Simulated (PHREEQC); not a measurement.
PHREEQC input (ion-association model, wateq4f.dat):

```
SOLUTION 1
  temp 20
  units mmol/kgw
  pH 7 charge
  S(6) 34.25
  Al 0.5
  Ni 3.5
END
```

Output:

```
Initial solution 1.

-----------------------------Solution composition------------------------------

	Elements           Molality       Moles

	Al                5.000e-04   5.000e-04
	Ni                3.500e-03   3.500e-03
	S(6)              3.425e-02   3.425e-02

----------------------------Description of solution----------------------------

                                       pH  =   1.471      Charge balance
                                       pe  =   4.000
                        Activity of water  =   0.999
                 Ionic strength (mol/kgw)  =   6.058e-02
                       Mass of water (kg)  =   1.000e+00
                 Total alkalinity (eq/kg)  =  -6.000e-02
                       Temperature (°C)  =  20.00
                  Electrical balance (eq)  =   1.735e-17
 Percent error, 100*(Cat-|An|)/(Cat+|An|)  =   0.00
                               Iterations  =  14
                                  Total H  = 1.110724e+02
                                  Total O  = 5.564322e+01

----------------------------Distribution of species----------------------------

                                               Log       Log       Log    mole V
   Species          Molality    Activity  Molality  Activity     Gamma  cm³/mol

   H+              3.988e-02   3.378e-02    -1.399    -1.471    -0.072      0.00
   OH-             2.510e-13   2.007e-13   -12.600   -12.697    -0.097     (0)
   H2O             5.551e+01   9.987e-01     1.744    -0.001     0.000     18.05
Al            5.000e-04
   AlSO4+          3.579e-04   2.901e-04    -3.446    -3.538    -0.091     (0)
   Al+3            7.906e-05   1.773e-05    -4.102    -4.751    -0.649     (0)
   Al(SO4)2-       6.107e-05   4.949e-05    -4.214    -4.305    -0.091     (0)
   AlHSO4+2        1.923e-06   8.339e-07    -5.716    -6.079    -0.363     (0)
   AlOH+2          8.333e-09   3.749e-09    -8.079    -8.426    -0.347     (0)
   Al(OH)2+        6.767e-13   5.542e-13   -12.170   -12.256    -0.087     (0)
   Al(OH)3         1.627e-18   1.650e-18   -17.789   -17.782     0.006     (0)
   Al(OH)4-        1.068e-22   8.654e-23   -21.971   -22.063    -0.091     (0)
H(0)          1.676e-14
   H2              8.378e-15   8.496e-15   -14.077   -14.071     0.006     (0)
Ni            3.500e-03
   Ni+2            2.428e-03   1.053e-03    -2.615    -2.977    -0.363     (0)
   NiSO4           1.071e-03   1.086e-03    -2.970    -2.964     0.006     (0)
   Ni(SO4)2-2      7.761e-07   3.366e-07    -6.110    -6.473    -0.363     (0)
   NiOH+           3.705e-12   3.006e-12   -11.431   -11.522    -0.091     (0)
   Ni(OH)2         9.080e-20   9.208e-20   -19.042   -19.036     0.006     (0)
   Ni(OH)3-        3.355e-29   2.722e-29   -28.474   -28.565    -0.091     (0)
O(0)          0.000e+00
   O2              0.000e+00   0.000e+00   -65.887   -65.881     0.006     (0)
S(6)          3.425e-02
   HSO4-           2.012e-02   1.630e-02    -1.696    -1.788    -0.091     (0)
   SO4-2           1.258e-02   5.525e-03    -1.900    -2.258    -0.357     (0)
   NiSO4           1.071e-03   1.086e-03    -2.970    -2.964     0.006     (0)
   AlSO4+          3.579e-04   2.901e-04    -3.446    -3.538    -0.091     (0)
   Al(SO4)2-       6.107e-05   4.949e-05    -4.214    -4.305    -0.091     (0)
   AlHSO4+2        1.923e-06   8.339e-07    -5.716    -6.079    -0.363     (0)
   Ni(SO4)2-2      7.761e-07   3.366e-07    -6.110    -6.473    -0.363     (0)

------------------------------Saturation indices-------------------------------

  Phase               SI** log IAP   log K(293 K,   1 atm)

  Al(OH)3(a)      -11.47     -0.34   11.13  Al(OH)3
  Basaluminite    -29.25     -6.55   22.70  Al4(OH)10SO4
  Boehmite         -9.27     -0.34    8.94  AlOOH
  Bunsenite       -12.78     -0.04   12.75  NiO
  Diaspore         -7.53     -0.34    7.19  AlOOH
  Gibbsite         -8.73     -0.34    8.40  Al(OH)3
  H2(g)           -10.94    -14.07   -3.13  H2
  H2O(g)           -1.64     -0.00    1.64  H2O
  Jurbanite        -2.31     -5.54   -3.23  AlOHSO4
  Morenosite       -2.84     -5.24   -2.40  NiSO4:7H2O
  Ni(OH)2         -10.46     -0.04   10.42  Ni(OH)2
  Ni4(OH)6SO4     -37.34     -5.34   32.00  Ni4(OH)6SO4
  O2(g)           -63.03    -65.88   -2.85  O2
  Retgersite       -3.18     -5.24   -2.05  NiSO4:6H2O

**For a gas, SI = log10(fugacity). Fugacity = pressure * phi / 1 atm.
  For ideal gases, phi = 1.
```

Precipitation was switched off in this run. Species that the database lacks are ignored. Rows of some solids may be left out of the saturation table. The pe isn't typed and stays at its default of 4, so the indices of metals, sulfur and redox gases mean little.
